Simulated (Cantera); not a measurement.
What does this Cantera script print?

```python
import numpy as np
import cantera as ct

gas_names = """
    C CF CF2 CF3 CF4 CH CHF3 CH2 CH2F2 CH3 CH3F CH4 C2 C2F2 C2F4 C2H C2HF C2H2,acetylene C2H2,vinylidene
    C2H3,vinyl C2H4 C2H5 C2H6 C3 C3H3,propargyl C3H4,allene C3H4,propyne C3H4,cyclo- C3H5,allyl
    C3H6,propylene C3H6,cyclo- C3H7,n-propyl C3H7,i-propyl C3H8 C4 C4H2 C4H4,1,3-cyclo- C4H6,butadiene
    C4H6,2-butyne C4H6,cyclo- C4H8,1-butene C4H8,cis2-buten C4H8,tr2-butene C4H8,isobutene C4H8,cyclo-
    C4H9,n-butyl C4H9,i-butyl C4H9,s-butyl C4H9,t-butyl C4H10,isobutane C4H10,n-butane C5 C5H6,1,3cyclo-
    C5H8,cyclo- C5H10,1-pentene C5H10,cyclo- C5H11,pentyl C5H11,t-pentyl C5H12,n-pentane C5H12,i-pentane
    CH3C(CH3)2CH3 C6H2 C6H5,phenyl C6H6 C6H10,cyclo- C6H12,1-hexene C6H12,cyclo- C6H13,n-hexyl
    C7H7,benzyl C7H8 C7H14,1-heptene C7H15,n-heptyl C7H16,n-heptane C8H8,styrene C8H10,ethylbenz
    C8H16,1-octene C8H17,n-octyl C8H18,isooctane C8H18,n-octane C9H19,n-nonyl C10H8,naphthale
    C10H21,n-decyl C12H9,o-bipheny C12H10,bipheny F F2 H HF H2 H2F2 H3F3 H4F4 H5F5 H6F6 H7F7
""".split()
cond_names = """
    C(gr) C6H6(L) C7H8(L) C8H18(L),n-octa
""".split()


def load(file, names, dense=False):
    # The tables refer to 1 bar. Condensed volumes are neglected.
    table = {s.name: s for s in ct.Species.list_from_file(file)}
    out = []
    for n in names:
        d = dict(table[n].input_data)
        d["thermo"] = dict(d["thermo"], **{"reference-pressure": 1e5})
        if dense:
            d["equation-of-state"] = {"model": "constant-volume", "density": "1e6 g/cm^3"}
        out.append(ct.Species.from_dict(d))
    return out


gas = ct.Solution(thermo="ideal-gas", species=load("nasa_gas.yaml", gas_names))
cond = {s.name: ct.Solution(thermo="fixed-stoichiometry", species=[s], name=s.name)
        for s in load("nasa_condensed.yaml", cond_names, dense=True)}
atoms = {
    'CF4': {'C': 1, 'F': 4},
    'H2': {'H': 2},
}
top_T = {'C(gr)': 4500}  # K; cautious upper limits of use, not melting points


def equilibrate(T, P, feed):
    n = {}
    for name, mol in feed.items():
        for a, k in atoms[name].items():
            n[a] = n.get(a, 0.0) + k * mol
    gas.TPX = T, P, n
    mass = sum(n.values()) * gas.mean_molecular_weight
    gas.equilibrate("TP")
    valid = [c for c in cond.values() if c.min_temp <= T <= top_T.get(c.name, c.max_temp)]
    mix = ct.Mixture([(gas, mass / gas.mean_molecular_weight)] + [(c, 0.0) for c in valid])
    mix.T, mix.P = T, P
    mix.equilibrate("TP", solver="vcs", rtol=1e-11, max_steps=5000)
    return mix


results = []
feed = {'CF4': 1, 'H2': 0.27}  # mol
P = 100000  # Pa
for T in [1675, 1775, 1875, 1975, 2075, 2175, 2275, 2375, 2475, 2575, 2675, 2775, 2875]:
    mix = equilibrate(T, P, feed)
    results.append((T, P, feed, dict(zip(mix.species_names, mix.species_moles))))

top = {s: max(r[3][s] / sum(r[3][g] for g in gas_names) for r in results) for s in gas_names}
cols = sorted((s for s in top if top[s] > 1e-06), key=lambda s: -top[s])[:6]
seen = [c for c in cond_names if any(r[3].get(c, 0) > 1e-12 for r in results)]
print("log10 of partial pressures in bar; condensed amounts in mol")
print(f"{'T/K':>10s}" + "".join(f"{s[:9]:>10s}" for s in cols + seen))
for T, P, feed, n in results:
    ng = sum(n[g] for g in gas_names)
    print(f"{T:10.4g}" + "".join(f"{np.log10(max(n[s] / ng * P / 1e5, 1e-99)):10.3f}" for s in cols)
          + "".join(f"{n.get(c, 0):10.4g}" for c in seen))
```

Result:

```
log10 of partial pressures in bar; condensed amounts in mol
       T/K       CF4        HF         F       CF2       CF3        CF     C(gr)
      1675    -0.211    -0.415    -4.606    -3.461    -3.838    -7.779    0.1347
      1775    -0.212    -0.416    -4.049    -2.973    -3.441    -6.930    0.1341
      1875    -0.213    -0.416    -3.552    -2.540    -3.089    -6.172    0.1328
      1975    -0.216    -0.417    -3.106    -2.152    -2.774    -5.494    0.1297
      2075    -0.223    -0.420    -2.703    -1.805    -2.492    -4.882    0.1234
      2175    -0.236    -0.425    -2.340    -1.493    -2.242    -4.329    0.1115
      2275    -0.259    -0.433    -2.011    -1.216    -2.023    -3.829    0.0904
      2375    -0.299    -0.448    -1.714    -0.973    -1.838    -3.376   0.05566
      2475    -0.365    -0.470    -1.448    -0.764    -1.689    -2.968  0.002352
      2575    -0.411    -0.490    -1.117    -0.731    -1.624    -2.837         0
      2675    -0.494    -0.523    -0.838    -0.686    -1.577    -2.675         0
      2775    -0.641    -0.574    -0.621    -0.631    -1.561    -2.468         0
      2875    -0.876    -0.636    -0.468    -0.578    -1.596    -2.225         0
```

Equilibrium computed with Cantera from the NASA thermochemical tables; the gas is ideal and each condensed phase is pure. The tables' values for C2F4 are old estimates; treat these amounts as uncertain. Gases not in the tables: C2F6 and larger saturated fluorocarbons.
